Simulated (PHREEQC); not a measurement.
Dissolve 12 mmol/kgw HF, 160 mmol/kgw H2SiF6, 4.3 mmol/kgw H3PO4, 18 mmol/kgw H2SO4 and 30 mmol/kgw CO2 at 30 °C. Closed to the air; pH follows from the charge balance.

All values are PHREEQC results (ion-association model, phreeqc.dat), not measurements.

No solid was allowed to form.

Problem. What pH, activity of water does the model give?

Solution. pH 0.59; activity of water 0.990.

Problem. In which forms is S present?

Solution. HSO4- 89 %, SO4-2 11 % of the S.

Saturation is exceeded, for instance for Quartz (slow to form), Chalcedony (slow to form); the values hold only as long as no solid forms. Complexes and solids missing from the database can't appear. SiF6-2 is the database's only silicon fluoride.
